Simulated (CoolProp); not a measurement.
A simple Rankine cycle with R1234ze(E): condensing at 322.15 K, boiler at 2.29 MPa, turbine inlet 361.3 K, turbine efficiency 0.65, pump efficiency 0.7, no recuperator. Each further row changes one setting.

Values from CoolProp's reference Helmholtz-energy equation of state, Thol 2016.

```csv
case,thermal efficiency (%),net work (kJ/kg),heat in (kJ/kg),turbine exit temperature (K),volume ratio over the turbine
as stated,5.1,8.21,162,328.4,2.78
turbine inlet 381.3 K,5.2,9.99,190,353.4,2.59
condensing temperature 314.15 K,6.1,10.6,173,322.5,3.50
boiler pressure 1.6 MPa,3.3,5.90,178,345.9,1.73
turbine efficiency 0.55,4.1,6.68,162,329.8,2.81
```
